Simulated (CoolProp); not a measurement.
A single-stage vapour-compression cycle with the fluid: evaporating at 271.15 K (dew point), condensing at 323.15 K (bubble point), superheat 10 K, subcooling 8 K, compressor efficiency 0.8, no pressure losses. The same conditions are run with several fluids, on thermodynamics alone (safety and materials aside).

Model: reference Helmholtz-energy equation of state of each fluid (R1336mzz(Z): McLinden 2020; sulfur dioxide: Gao 2016; R115: Lemmon 2016; R1132(E): Akasaka 2024; R1234ze(E): Thol 2016; chloromethane (R40): Thol 2014), in CoolProp.

### Question
Rank R1336mzz(Z), sulfur dioxide, R115, R1132(E), R1234ze(E), chloromethane (R40) by cooling COP, highest first.

### Answer
R1336mzz(Z) (3.55), chloromethane (R40) (3.51), sulfur dioxide (3.49), R1234ze(E) (3.40), R1132(E) (3.14), R115 (3.02)

| fluid | pressure ratio | discharge temperature (K) | refrigerating effect (kJ/kg) | volumetric capacity (kJ/m³) |
|---|---|---|---|---|
| R1336mzz(Z) | 7.98 | 329.9 | 135 | 216 |
| sulfur dioxide | 5.88 | 429.6 | 328 | 1330 |
| R115 | 4.00 | 330.0 | 68.9 | 2100 |
| R1132(E) | 3.93 | 360.9 | 182 | 4340 |
| R1234ze(E) | 4.96 | 337.4 | 134 | 1390 |
| chloromethane (R40) | 4.66 | 401.2 | 343 | 1890 |
